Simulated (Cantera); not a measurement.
Predominance diagram of B at 1225 K against the partial pressures of O₂ and N₂ (log10, bar). Standard-state values (1 bar) from the NASA 1993 polynomials, evaluated with Cantera. Candidates: B(s), BN(s), B₂O₃(l). Only these pure phases compete in this equilibrium. 

Task: Which phase is stable at these pairs, and which metal-bearing vapour leads over it? (-30.9, -1.5); (-15.4, -1.5); (-15.4, -9); (-28.3, -6.5); (-23.1, -9); (0, -4); (-5.1, -11.5)

Result: 
| log p(O₂) | log p(N₂) | phase | chief vapour | log p (bar) |
|---|---|---|---|---|
| -30.9 | -1.5 | BN(s) | BO | -15.9 |
| -15.4 | -1.5 | B₂O₃(l) | B₂O₃ | -7.7 |
| -15.4 | -9 | B₂O₃(l) | B₂O₃ | -7.7 |
| -28.3 | -6.5 | BN(s) | BO | -12.1 |
| -23.1 | -9 | B₂O₃(l) | B₂O₃ | -7.7 |
| 0 | -4 | B₂O₃(l) | BO₂ | -7.5 |
| -5.1 | -11.5 | B₂O₃(l) | B₂O₃ | -7.7 |
